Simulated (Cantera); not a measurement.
Cantera run:

```python
import numpy as np
import cantera as ct

gas_names = [...]  # 45 gases of nasa_gas.yaml made of C, N, O
cond_names = """
    C(gr)
""".split()


# ... load() reads the species with a 1 bar reference pressure and builds the phases ...
atoms = {
    'C': {'C': 1},
    'CO2': {'C': 1, 'O': 2},
    'N2': {'N': 2},
}
top_T = {'C(gr)': 4500}  # K; cautious upper limits of use, not melting points


# ... equilibrate(T, P, feed) seeds the gas with the atoms and calls Mixture.equilibrate('TP', solver="vcs", rtol=1e-11, max_steps=5000) ...
results = []
feed = {'C': 1, 'CO2': 0.25, 'N2': 16}  # mol
P = 2900  # Pa
for T in [3000, 3250, 3500, 3750, 4000, 4250, 4500, 4750, 5000]:
    mix = equilibrate(T, P, feed)
    results.append((T, P, feed, dict(zip(mix.species_names, mix.species_moles))))

top = {s: max(r[3][s] / sum(r[3][g] for g in gas_names) for r in results) for s in gas_names}
cols = sorted((s for s in top if top[s] > 1e-05), key=lambda s: -top[s])[:7]
seen = [c for c in cond_names if any(r[3].get(c, 0) > 1e-12 for r in results)]
print("log10 of partial pressures in bar; condensed amounts in mol")
print(f"{'T/K':>10s}" + "".join(f"{s[:9]:>10s}" for s in cols + seen))
for T, P, feed, n in results:
    ng = sum(n[g] for g in gas_names)
    print(f"{T:10.4g}" + "".join(f"{np.log10(max(n[s] / ng * P / 1e5, 1e-99)):10.3f}" for s in cols)
          + "".join(f"{n.get(c, 0):10.4g}" for c in seen))
```

Result:

```
log10 of partial pressures in bar; condensed amounts in mol
       T/K        N2         N         C        CO        CN        C3         O
      3000    -1.563    -5.638    -4.346    -3.064    -3.320    -3.659   -10.364
      3250    -1.566    -4.993    -3.828    -3.066    -3.181    -3.899    -9.414
      3500    -1.569    -4.439    -3.468    -3.068    -3.145    -4.356    -8.517
      3750    -1.572    -3.959    -3.249    -3.071    -3.206    -5.034    -7.644
      4000    -1.575    -3.538    -3.122    -3.074    -3.324    -5.821    -6.816
      4250    -1.581    -3.168    -3.047    -3.078    -3.466    -6.629    -6.048
      4500    -1.593    -2.842    -3.004    -3.087    -3.619    -7.417    -5.346
      4750    -1.616    -2.556    -2.979    -3.106    -3.774    -8.163    -4.715
      5000    -1.656    -2.307    -2.959    -3.154    -3.926    -8.842    -4.174
```

These are equilibrium values from Cantera (NASA tables, ideal gas, pure condensed phases), not measurements of a reactor.
